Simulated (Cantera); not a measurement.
Mixture: C2H4 : O2 : N2 = 1 : 1.88 : 7.05 (molar parts), at 1.00 atm, adiabatic and at constant pressure. Ignition delay is the time to a rise of 400 K.

Cantera simulation using GRI-Mech 3.0 (53 species, 325 reactions); the numbers are that mechanism's predictions, not measurements. GRI-Mech 3.0 was tuned for natural gas; its chemistry of ethylene as a main component is partial and can be far from experiment. Where the delays flatten at high temperature, the 400 K rule measures the pace of heat release, not the induction time.

Question: Predict: delay at 1250 K; delay at 1400 K; delay at 1550 K; delay at 1700 K; apparent activation energy between 1625 and 1775 K.

Answer: 
```
Item                                                    Value
--------------------------------------------------  ---------
delay at 1250 K                                      0.194 ms
delay at 1400 K                                       46.7 µs
delay at 1550 K                                       22.9 µs
delay at 1700 K                                       13.9 µs
apparent activation energy between 1625 and 1775 K  70 kJ/mol
```
